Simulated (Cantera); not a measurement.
An adiabatic, constant-pressure homogeneous reactor starts with C2H4 : O2 : N2 = 1 : 6.82 : 25.6 (molar parts), equivalence ratio 0.44, at 1573 K and 100000 Pa.

Model: GRI-Mech 3.0 (53 species, 325 reactions), integrated in Cantera. GRI-Mech 3.0 was tuned for natural gas; its chemistry of ethylene as a main component is partial and can be far from experiment.

Q: Predict: time of steepest temperature rise; temperature at 0.300 s; equilibrium temperature; x(O2) at 0.300 s; x(NO) at 0.300 s; x(CO2) at 0.300 s.

A: 
```json
{
  "time_of_steepest_temperature_rise": "33.4 µs",
  "temperature at 0.300 s": "2461 K",
  "equilibrium_temperature": "2461 K",
  "x(O2) at 0.300 s": "0.105 (gas-phase equilibrium 0.105)",
  "x(NO) at 0.300 s": "0.0149 (gas-phase equilibrium 0.0149)",
  "x(CO2) at 0.300 s": "0.0544 (gas-phase equilibrium 0.0544)"
}
```
